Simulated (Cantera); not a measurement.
Input (Python, Cantera) and output of one run.

```python
import numpy as np
import cantera as ct

gas_names = """
    O2 F2
""".split()
cond_names = """
    Cu(cr) CuF2(s) CuO(s) Cu2O(s)
""".split()


# ... load() reads the species with a 1 bar reference pressure and builds the phases ...
species = {s.name: s for s in load("nasa_gas.yaml", gas_names) + load("nasa_condensed.yaml", cond_names)}
T = 625
g = {n: (s.thermo.h(T) - T * s.thermo.s(T)) / (ct.gas_constant * T * np.log(10)) for n, s in species.items()}
valid = cond_names  # the entries whose range holds T


def stable(la, lb):
    # potentials (over RT ln 10) of the two non-metals from log10 p(O2) and log10 p(F2) in bar
    mu = {}
    mu["O"] = (g["O2"] + la) / 2
    mu["F"] = (g["F2"] + lb) / 2
    cost = {}
    for n in valid:
        c = species[n].composition
        cost[n] = (g[n] - sum(c.get(e, 0) * m for e, m in mu.items())) / c["Cu"]
    return min(cost, key=cost.get)


results = []
for lb in [1, -1.4, -3.9, -6.3, -8.7, -11.1, -13.6, -16, -18.4, -20.9, -23.3, -25.7, -28.1, -30.6, -33]:
    row = [stable(la, lb) for la in [-36, -33.4, -30.9, -28.3, -25.7, -23.1, -20.6, -18, -15.4, -12.9, -10.3, -7.7, -5.1, -2.6, 0]]
    results.append(row)
    print(f"{lb:6.1f}  " + " ".join(f"{valid.index(n):x}" for n in row))
print("key: " + ", ".join(f"{i:x} {n}" for i, n in enumerate(valid)))
```

It prints:

```
   1.0  1 1 1 1 1 1 1 1 1 1 1 1 1 1 1
  -1.4  1 1 1 1 1 1 1 1 1 1 1 1 1 1 1
  -3.9  1 1 1 1 1 1 1 1 1 1 1 1 1 1 1
  -6.3  1 1 1 1 1 1 1 1 1 1 1 1 1 1 1
  -8.7  1 1 1 1 1 1 1 1 1 1 1 1 1 1 1
 -11.1  1 1 1 1 1 1 1 1 1 1 1 1 1 1 1
 -13.6  1 1 1 1 1 1 1 1 1 1 1 1 1 1 1
 -16.0  1 1 1 1 1 1 1 1 1 1 1 1 1 1 1
 -18.4  1 1 1 1 1 1 1 1 1 1 1 1 1 1 1
 -20.9  1 1 1 1 1 1 1 1 1 1 1 1 1 1 1
 -23.3  1 1 1 1 1 1 1 1 1 1 1 1 1 1 1
 -25.7  1 1 1 1 1 1 1 1 1 1 1 1 1 1 1
 -28.1  1 1 1 1 1 1 1 1 1 1 1 1 1 1 1
 -30.6  1 1 1 1 1 1 1 1 1 1 1 1 1 2 2
 -33.0  1 1 1 1 1 1 1 1 1 1 1 2 2 2 2
key: 0 Cu(cr), 1 CuF2(s), 2 CuO(s), 3 Cu2O(s)
```

Cantera with NASA thermochemical tables; ideal gases at 1 bar, condensed phases pure.
